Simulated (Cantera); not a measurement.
Source: NASA polynomial tables (part measured, part estimated), evaluated in Cantera. Values are per mole of reaction as written; species without (g) are pure solids or liquids, kept so even where they would boil at 1 bar.

2 NH4Cl = Cl2(g) + 4 H2(g) + 2 N(g), with ΔH° = 1574.5 kJ and ΔS° = 862.6 J/K at 300 K.

**Question.** How far is the shortcut ΔG° ≈ ΔH°(300 K) − T·ΔS°(300 K) from the full temperature-dependent value at 423, 473, 523, 573, 623, 673, 723, 773 K?

**Answer.** 
```json
[
 {"T (K)": "423", "shortcut (kJ)": "1209.6", "full (kJ)": "1209.5", "difference (kJ)": "0.1", "difference in log10 K": "-0.02"},
 {"T (K)": "473", "shortcut (kJ)": "1166.5", "full (kJ)": "1166.7", "difference (kJ)": "-0.2", "difference in log10 K": "0.02"},
 {"T (K)": "523", "shortcut (kJ)": "1123.4", "full (kJ)": "1124.4", "difference (kJ)": "-1.0", "difference in log10 K": "0.10"},
 {"T (K)": "573", "shortcut (kJ)": "1080.3", "full (kJ)": "1082.1", "difference (kJ)": "-1.9", "difference in log10 K": "0.17"},
 {"T (K)": "623", "shortcut (kJ)": "1037.1", "full (kJ)": "1039.8", "difference (kJ)": "-2.7", "difference in log10 K": "0.23"},
 {"T (K)": "673", "shortcut (kJ)": "994.0", "full (kJ)": "997.6", "difference (kJ)": "-3.6", "difference in log10 K": "0.28"},
 {"T (K)": "723", "shortcut (kJ)": "950.9", "full (kJ)": "955.5", "difference (kJ)": "-4.6", "difference in log10 K": "0.33"},
 {"T (K)": "773", "shortcut (kJ)": "907.7", "full (kJ)": "913.4", "difference (kJ)": "-5.7", "difference in log10 K": "0.39"}
]
```
The shortcut ignores the heat-capacity change of the reaction.
